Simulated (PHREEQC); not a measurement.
PHREEQC input (Pitzer model, pitzer.dat):

```
SOLUTION 1
  temp 25
  units mol/kgw
  pH 7 charge
  Cl 4.14
  Mg 0.82
  K 2.5
END
```

Output:

```
Initial solution 1.

-----------------------------Solution composition------------------------------

	Elements           Molality       Moles

	Cl                4.140e+00   4.140e+00
	K                 2.500e+00   2.500e+00
	Mg                8.200e-01   8.200e-01

----------------------------Description of solution----------------------------

                                       pH  =   5.753      Charge balance
                                       pe  =   4.000
    Specific Conductance (µS/cm,  25°C)  = 193626
                        Density (g/cm³)  =   1.14981
                               Volume (L)  =   1.09970
                        Activity of water  =   0.862
                 Ionic strength (mol/kgw)  =   4.960e+00
                       Mass of water (kg)  =   1.000e+00
                 Total alkalinity (eq/kg)  =   4.426e-15
                       Temperature (°C)  =  25.00
                  Electrical balance (eq)  =  -2.513e-13
 Percent error, 100*(Cat-|An|)/(Cat+|An|)  =  -0.00
                               Iterations  =   9
                         Gamma iterations  =   4
                      Osmotic coefficient  =   1.10160
                         Density of water  =   0.99704
                                  Total H  = 1.110124e+02
                                  Total O  = 5.550622e+01

----------------------------Distribution of species----------------------------

                                                    MacInnes  MacInnes
                                MacInnes       Log       Log       Log    mole V
   Species          Molality    Activity  Molality  Activity     Gamma  cm³/mol

   H+              7.157e-07   1.768e-06    -6.145    -5.753     0.393      0.00
   OH-             1.801e-08   4.938e-09    -7.744    -8.306    -0.562      3.37
   H2O             5.551e+01   8.624e-01     1.744    -0.064     0.000     18.07
Cl            4.140e+00
   Cl-             4.140e+00   2.451e+00     0.617     0.389    -0.228     19.93
K             2.500e+00
   K+              2.500e+00   1.730e+00     0.398     0.238    -0.160     11.67
Mg            8.200e-01
   Mg+2            8.200e-01   6.934e-01    -0.086    -0.159    -0.073    -18.23
   MgOH+           6.977e-07   5.251e-07    -6.156    -6.280    -0.123     (0)

------------------------------Saturation indices-------------------------------

  Phase               SI** log IAP   log K(298 K,   1 atm)

  Bischofite       -4.36      0.23    4.59  MgCl2:6H2O
  Brucite          -5.89    -16.77  -10.88  Mg(OH)2
  Carnallite       -3.56      0.86    4.42  KMgCl3:6H2O
  H2O(g)           -1.57     -0.06    1.50  H2O
  MgCl2_2H2O      -14.07      0.49   14.56  MgCl2:2H2O
  MgCl2_4H2O       -6.62      0.36    6.98  MgCl2:4H2O
  Sylvite          -0.27      0.63    0.90  KCl

**For a gas, SI = log10(fugacity). Fugacity = pressure * phi / 1 atm.
  For ideal gases, phi = 1.
```

Precipitation was switched off in this run. Species that the database lacks are ignored. Rows of some solids may be left out of the saturation table. The pe isn't typed and stays at its default of 4, so the indices of metals, sulfur and redox gases mean little.
